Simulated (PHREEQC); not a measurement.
Part of a PHREEQC output (Pitzer model, pitzer.dat) (species under 1e-09 mol/kgw left out):

```
Initial solution 1.

-----------------------------Solution composition------------------------------

	Elements           Molality       Moles

	B                 3.960e-01   3.960e-01
	Na                1.078e+00   1.078e+00
	S(6)              4.400e-01   4.400e-01
	Si                1.400e-03   1.400e-03

----------------------------Description of solution----------------------------

                                       pH  =   9.064      Charge balance
                                       pe  =   4.000
    Specific Conductance (µS/cm,  25°C)  = 53645
                        Density (g/cm³)  =   1.07436
                               Volume (L)  =   1.01467
                        Activity of water  =   0.979
                 Ionic strength (mol/kgw)  =   1.557e+00
                       Mass of water (kg)  =   1.000e+00
                 Total alkalinity (eq/kg)  =   1.980e-01
                       Temperature (°C)  =  25.00
                  Electrical balance (eq)  =   1.850e-12
 Percent error, 100*(Cat-|An|)/(Cat+|An|)  =   0.00
                               Iterations  =  19
                         Gamma iterations  =   4
                      Osmotic coefficient  =   0.68960
                         Density of water  =   0.99704
                                  Total H  = 1.118583e+02
                                  Total O  = 5.838497e+01

----------------------------Distribution of species----------------------------

                                                    MacInnes  MacInnes
                                MacInnes       Log       Log       Log    mole V
   Species          Molality    Activity  Molality  Activity     Gamma  cm³/mol

   OH-             2.049e-05   1.148e-05    -4.689    -4.940    -0.252     -1.26
   H+              1.865e-09   8.630e-10    -8.729    -9.064    -0.335      0.00
   H2O             5.551e+01   9.785e-01     1.744    -0.009     0.000     18.07
B             3.960e-01
   B(OH)4-         9.389e-02   3.722e-02    -1.027    -1.429    -0.402     (0)
   B(OH)3          6.827e-02   5.691e-02    -1.166    -1.245    -0.079     39.23
   B4O5(OH)4-2     3.858e-02   1.104e-03    -1.414    -2.957    -1.543     (0)
   B3O3(OH)4-      2.650e-02   6.612e-03    -1.577    -2.180    -0.603     (0)
Na            1.078e+00
   Na+             1.078e+00   5.269e-01     0.033    -0.278    -0.311     -0.04
S(6)          4.400e-01
   SO4-2           4.400e-01   3.034e-02    -0.357    -1.518    -1.161     20.47
   HSO4-           4.501e-09   2.494e-09    -8.347    -8.603    -0.256     41.29
Si            1.400e-03
   H4SiO4          9.776e-04   1.025e-03    -3.010    -2.989     0.021     52.08
   H3SiO4-         4.221e-04   1.751e-04    -3.375    -3.757    -0.382     29.12
   H2SiO4-2        3.473e-07   1.380e-08    -6.459    -7.860    -1.401     (0)

------------------------------Saturation indices-------------------------------

  Phase               SI** log IAP   log K(298 K,   1 atm)

  Borax             0.08     12.54   12.46  Na2(B4O5(OH)4):8H2O
  Boric_acid,s     -1.21     -1.24   -0.03  B(OH)3
  Chalcedony        0.58     -2.97   -3.55  SiO2
  H2O(g)           -1.51     -0.01    1.50  H2O
  Mirabilite       -0.93     -2.17   -1.24  Na2SO4:10H2O
  NaB5O8:5H2O      -3.31      2.58    5.89  NaB5O8:5H2O
  NaBO2:4H2O       -2.06      7.51    9.57  NaBO2:4H2O
  Quartz            1.01     -2.97   -3.98  SiO2
  SiO2(a)          -0.31     -2.97   -2.66  SiO2
  Thenardite       -1.77     -2.07   -0.30  Na2SO4

**For a gas, SI = log10(fugacity). Fugacity = pressure * phi / 1 atm.
  For ideal gases, phi = 1.
```

Q: What share of the B does its main species hold, and what mean charge does dissolved B carry?

A: B4O5(OH)4-2 holds 39 % of the B; over all its species the charge per B is -0.50.

This is a speciation only: nothing precipitates in the calculation. Examples of supersaturated solids here: Borax. Others may be too. In brines, pH and single-ion activities rest on the MacInnes convention. Rows of some solids may be left out of the saturation table. The pe isn't typed and stays at its default of 4, so the indices of metals, sulfur and redox gases mean little. The printed conductance leaves out ions that have no diffusion coefficient in the database.
